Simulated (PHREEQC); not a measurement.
Na2CO3 is added in steps, without added water, to 1 kg of water holding 0.0012 mol CdSO4, 0.0086 mol KCl and 0.00089 mol HCl, at 51 °C. Oxygen alone is held at its pressure in air (log pO2 = -0.68). CO2 from the air is kept out. Solids allowed: Cd(OH)2, Otavite, CdOHCl, Halite, Mirabilite, Nahcolite, Natron. Others were left out.

Base run: PHREEQC, ion-association model, wateq4f.dat. Each further column changes one thing. The table gives pH.

| Na2CO3 added (mol) | base | HCl replaced by CsCl at the same molality | temperature from 51 to 85 °C | HCl from 0.00089 to 0.00445 mol/kgw | no solid may form |
|---|---|---|---|---|---|
| 0 | 3.14 | 6.18 | 3.19 | 2.44 | 3.14 |
| 0.00028 | 3.57 | 7.05 | 3.63 | 2.50 | 3.57 |
| 0.00042 | 4.35 | 7.11 | 4.41 | … | 4.35 |
| 0.0007 | 5.61 | 7.27 | 5.63 | 2.60 | 6.65 |
| 0.00084 | 5.64 | 7.38 | … | 2.65 | 7.32 |
| 0.00112 | 5.73 | … | 5.76 | 2.74 | 8.59 |
| 0.00126 | 5.79 | 8.94 | 5.82 | 2.80 | 8.81 |
| 0.00154 | 5.98 | 9.58 | … | 2.95 | 9.07 |
| 0.00168 | 6.16 | 9.69 | 6.20 | 3.05 | 9.16 |
| 0.00196 | 6.95 | 9.83 | … | 3.37 | 9.31 |
| 0.0021 | 8.12 | 9.88 | 7.85 | 3.69 | 9.36 |
| 0.00238 | 9.21 | 9.95 | 8.74 | 5.24 | … |
| 0.00252 | 9.37 | … | 8.89 | 5.27 | 9.50 |
| 0.0028 | 9.56 | 10.03 | 9.08 | 5.34 | 9.58 |

Fill in the missing entries.


- 0.00042, HCl from 0.00089 to 0.00445 mol/kgw: 2.53
- 0.00084, temperature from 51 to 85 °C: 5.67
- 0.00112, HCl replaced by CsCl at the same molality: 7.84
- 0.00154, temperature from 51 to 85 °C: 6.01
- 0.00196, temperature from 51 to 85 °C: 6.99
- 0.00238, no solid may form: 9.46
- 0.00252, HCl replaced by CsCl at the same molality: 9.98

At this temperature some constants are extrapolated from 25 °C, and those without enthalpy data are left unchanged. In at least one series the solution becomes supersaturated in solids that the run did not let form, among them Cd(OH)2, Otavite, CdOHCl.
